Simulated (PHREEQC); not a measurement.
PHREEQC input (ion-association model, wateq4f.dat):

```
SOLUTION 1
  temp 25
  units mol/kgw
  pH 7 charge
  S(6) 0.003646
  Ni 0.0036
  Mn(2) 4.6e-05
END
```

Output (species under 1e-10 mol/kgw left out):

```
Initial solution 1.

-----------------------------Solution composition------------------------------

	Elements           Molality       Moles

	Mn(2)             4.600e-05   4.600e-05
	Ni                3.600e-03   3.600e-03
	S(6)              3.646e-03   3.646e-03

----------------------------Description of solution----------------------------

                                       pH  =   6.320      Charge balance
                                       pe  =   4.000
                        Activity of water  =   1.000
                 Ionic strength (mol/kgw)  =   1.178e-02
                       Mass of water (kg)  =   1.000e+00
                 Total alkalinity (eq/kg)  =   1.579e-15
                       Temperature (°C)  =  25.00
                  Electrical balance (eq)  =   1.158e-13
 Percent error, 100*(Cat-|An|)/(Cat+|An|)  =   0.00
                               Iterations  =   4
                                  Total H  = 1.110124e+02
                                  Total O  = 5.552080e+01

----------------------------Distribution of species----------------------------

                                               Log       Log       Log    mole V
   Species          Molality    Activity  Molality  Activity     Gamma  cm³/mol

   H+              5.277e-07   4.792e-07    -6.278    -6.320    -0.042      0.00
   OH-             2.340e-08   2.089e-08    -7.631    -7.680    -0.049     (0)
   H2O             5.551e+01   9.999e-01     1.744    -0.000     0.000     18.07
Mn(2)         4.600e-05
   Mn+2            3.763e-05   2.473e-05    -4.424    -4.607    -0.182     (0)
   MnSO4           8.368e-06   8.391e-06    -5.077    -5.076     0.001     (0)
   MnOH+           1.478e-09   1.326e-09    -8.830    -8.877    -0.047     (0)
Ni            3.600e-03
   Ni+2            2.907e-03   1.866e-03    -2.537    -2.729    -0.193     (0)
   NiSO4           6.924e-04   6.943e-04    -3.160    -3.158     0.001     (0)
   NiOH+           6.005e-07   5.375e-07    -6.222    -6.270    -0.048     (0)
   Ni(SO4)2-2      1.109e-07   7.116e-08    -6.955    -7.148    -0.193     (0)
   Ni(OH)2         8.103e-10   8.125e-10    -9.091    -9.090     0.001     (0)
S(6)          3.646e-03
   SO4-2           2.945e-03   1.908e-03    -2.531    -2.719    -0.188     (0)
   NiSO4           6.924e-04   6.943e-04    -3.160    -3.158     0.001     (0)
   MnSO4           8.368e-06   8.391e-06    -5.077    -5.076     0.001     (0)
   Ni(SO4)2-2      1.109e-07   7.116e-08    -6.955    -7.148    -0.193     (0)
   HSO4-           9.923e-08   8.891e-08    -7.003    -7.051    -0.048     (0)

------------------------------Saturation indices-------------------------------

  Phase               SI** log IAP   log K(298 K,   1 atm)

  Birnessite      -14.93     28.67   43.60  MnO2
  Bunsenite        -2.54      9.91   12.45  NiO
  H2(g)           -20.64    -23.79   -3.15  H2
  H2O(g)           -1.51     -0.00    1.51  H2O
  Hausmannite     -16.29     44.74   61.03  Mn3O4
  Manganite        -6.99     18.35   25.34  MnOOH
  MnSO4           -10.00     -7.33    2.67  MnSO4
  Morenosite       -3.09     -5.45   -2.36  NiSO4:7H2O
  Ni(OH)2          -0.89      9.91   10.80  Ni(OH)2
  Ni4(OH)6SO4      -7.72     24.28   32.00  Ni4(OH)6SO4
  Nsutite         -13.89     28.67   42.56  MnO2
  O2(g)           -41.91    -44.80   -2.89  O2
  Pyrochroite      -7.17      8.03   15.20  Mn(OH)2
  Pyrolusite      -12.71     28.67   41.38  MnO2
  Retgersite       -3.41     -5.45   -2.04  NiSO4:6H2O

**For a gas, SI = log10(fugacity). Fugacity = pressure * phi / 1 atm.
  For ideal gases, phi = 1.
```

No solid was allowed to form. Species that the database lacks are ignored. Rows of some solids may be left out of the saturation table. The pe isn't typed and stays at its default of 4, so the indices of metals, sulfur and redox gases mean little.
